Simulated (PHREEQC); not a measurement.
PHREEQC input (ion-association model, wateq4f.dat):

```
SOLUTION 1
  temp 90
  units mmol/kgw
  pH 7 charge
  S(-2) 1.5
  Na 4.9
  C(4) 1.9
END
```

Output (species under 1e-12 mol/kgw left out):

```
Initial solution 1.

-----------------------------Solution composition------------------------------

	Elements           Molality       Moles

	C(4)              1.900e-03   1.900e-03
	Na                4.900e-03   4.900e-03
	S(-2)             1.500e-03   1.500e-03

----------------------------Description of solution----------------------------

                                       pH  =   9.361      Charge balance
                                       pe  =   4.000
                        Activity of water  =   1.000
                 Ionic strength (mol/kgw)  =   4.944e-03
                       Mass of water (kg)  =   1.000e+00
                 Total alkalinity (eq/kg)  =   4.900e-03
                       Total CO2 (mol/kg)  =   1.900e-03
                       Temperature (°C)  =  90.00
                  Electrical balance (eq)  =  -3.280e-12
 Percent error, 100*(Cat-|An|)/(Cat+|An|)  =  -0.00
                               Iterations  =   6
                                  Total H  = 1.110162e+02
                                  Total O  = 5.551284e+01

----------------------------Distribution of species----------------------------

                                               Log       Log       Log    mole V
   Species          Molality    Activity  Molality  Activity     Gamma  cm³/mol

   OH-             9.292e-04   8.514e-04    -3.032    -3.070    -0.038     (0)
   H+              4.713e-10   4.360e-10    -9.327    -9.361    -0.034      0.00
   H2O             5.551e+01   9.998e-01     1.744    -0.000     0.000     18.66
C(4)          1.900e-03
   HCO3-           1.342e-03   1.234e-03    -2.872    -2.909    -0.036     (0)
   CO3-2           2.901e-04   2.074e-04    -3.537    -3.683    -0.146     (0)
   NaCO3-          2.636e-04   2.424e-04    -3.579    -3.615    -0.036     (0)
   NaHCO3          2.948e-06   2.952e-06    -5.530    -5.530     0.000     (0)
   CO2             1.284e-06   1.285e-06    -5.892    -5.891     0.000     (0)
Na            4.900e-03
   Na+             4.633e-03   4.253e-03    -2.334    -2.371    -0.037     (0)
   NaCO3-          2.636e-04   2.424e-04    -3.579    -3.615    -0.036     (0)
   NaHCO3          2.948e-06   2.952e-06    -5.530    -5.530     0.000     (0)
S(-2)         1.500e-03
   HS-             1.478e-03   1.354e-03    -2.830    -2.868    -0.038     (0)
   S-2             2.035e-05   1.451e-05    -4.691    -4.838    -0.147     (0)
   H2S             1.971e-06   1.973e-06    -5.705    -5.705     0.000     (0)

------------------------------Saturation indices-------------------------------

  Phase               SI** log IAP   log K(363 K,   1 atm)

  CO2(g)           -3.95     -5.89   -1.94  CO2
  H2(g)           -26.72    -30.10   -3.38  H2
  H2O(g)           -0.13     -0.00    0.13  H2O
  H2S(g)           -4.11     -5.70   -1.60  H2S
  Nahcolite        -5.22     -5.28   -0.06  NaHCO3
  Natron           -9.18     -8.43    0.75  Na2CO3:10H2O
  O2(g)           -11.84    -14.95   -3.11  O2
  Sulfur           17.15      3.16  -13.99  S
  Thermonatrite    -8.18     -8.43   -0.24  Na2CO3:H2O
  Trona           -10.55    -13.71   -3.16  NaHCO3:Na2CO3:2H2O

**For a gas, SI = log10(fugacity). Fugacity = pressure * phi / 1 atm.
  For ideal gases, phi = 1.
```

This is a speciation only: nothing precipitates in the calculation. Away from 25 °C the constants follow the database's enthalpies or fits; those with neither stay at their 25 °C values. The polysulfide entries of wateq4f.dat were taken out for this run. Rows of some solids may be left out of the saturation table. The pe isn't typed and stays at its default of 4, so the indices of metals, sulfur and redox gases mean little. Solids whose constants lack an enthalpy keep their 25 °C log K in the table.
